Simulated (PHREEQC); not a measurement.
Part of a PHREEQC output (ion-association model, phreeqc.dat) (species under 1e-09 mol/kgw left out):

```
Initial solution 1.

-----------------------------Solution composition------------------------------

	Elements           Molality       Moles

	Al                2.600e-03   2.600e-03
	Na                1.520e-04   1.520e-04
	S(6)              2.998e-02   2.998e-02

----------------------------Description of solution----------------------------

                                       pH  =   1.495      Charge balance
                                       pe  =   4.000
    Specific Conductance (µS/cm,  20°C)  = 12210
                        Density (g/cm³)  =   1.01395
                               Volume (L)  =   0.98920
                        Activity of water  =   0.999
                 Ionic strength (mol/kgw)  =   5.514e-02
                       Mass of water (kg)  =   1.000e+00
                 Total alkalinity (eq/kg)  =  -5.200e-02
                       Temperature (°C)  =  20.00
                           Pressure (atm)  = 300.00
                  Electrical balance (eq)  =   1.469e-13
 Percent error, 100*(Cat-|An|)/(Cat+|An|)  =   0.00
                               Iterations  =  14
                                  Total H  = 1.110644e+02
                                  Total O  = 5.562612e+01

----------------------------Distribution of species----------------------------

                                               Log       Log       Log    mole V
   Species          Molality    Activity  Molality  Activity     Gamma  cm³/mol

   H+              3.748e-02   3.196e-02    -1.426    -1.495    -0.069      0.00
   H2O             5.551e+01   9.988e-01     1.744    -0.001     0.000     17.81
Al            2.600e-03
   AlSO4+          1.751e-03   1.433e-03    -2.757    -2.844    -0.087     (0)
   Al+3            4.637e-04   1.105e-04    -3.334    -3.957    -0.623    -37.23
   Al(SO4)2-       3.764e-04   3.080e-04    -3.424    -3.511    -0.087     (0)
   AlHSO4+2        8.656e-06   3.899e-06    -5.063    -5.409    -0.346     (0)
   AlOH+2          5.626e-08   2.626e-08    -7.250    -7.581    -0.331    -24.34
Na            1.520e-04
   Na+             1.478e-04   1.217e-04    -3.830    -3.915    -0.085     -0.58
   NaSO4-          4.155e-06   3.434e-06    -5.381    -5.464    -0.083     13.84
S(6)          2.998e-02
   HSO4-           1.451e-02   1.189e-02    -1.838    -1.925    -0.087     39.53
   SO4-2           1.295e-02   5.912e-03    -1.888    -2.228    -0.340     13.11
   AlSO4+          1.751e-03   1.433e-03    -2.757    -2.844    -0.087     (0)
   Al(SO4)2-       3.764e-04   3.080e-04    -3.424    -3.511    -0.087     (0)
   AlHSO4+2        8.656e-06   3.899e-06    -5.063    -5.409    -0.346     (0)
   NaSO4-          4.155e-06   3.434e-06    -5.381    -5.464    -0.083     13.84

------------------------------Saturation indices-------------------------------

  Phase               SI** log IAP   log K(293 K, 300 atm)

  Al(OH)3(a)      -10.52      0.53   11.04  Al(OH)3
  Gibbsite         -7.95      0.53    8.48  Al(OH)3
  H2(g)           -11.03    -14.27   -3.24  H2
  H2O(g)           -1.54     -0.00    1.54  H2O
  O2(g)           -62.74    -65.75   -3.01  O2

**For a gas, SI = log10(fugacity). Fugacity = pressure * phi / 1 atm.
  For ideal gases, phi = 1.
```

### Question
What share of the Al does its main species hold, and what mean charge does dissolved Al carry?

### Answer
AlSO4+ holds 67 % of the Al; over all its species the charge per Al is 1.07.

Precipitation was switched off in this run. Complexes and solids missing from the database can't appear. Under pressure, the constants of complexes without a molar volume in the database are unreliable. Rows of some solids may be left out of the saturation table. The pe isn't typed and stays at its default of 4, so the indices of metals, sulfur and redox gases mean little. The printed conductance leaves out ions that have no diffusion coefficient in the database. Solids without a molar volume get a wrong pressure term in the table.
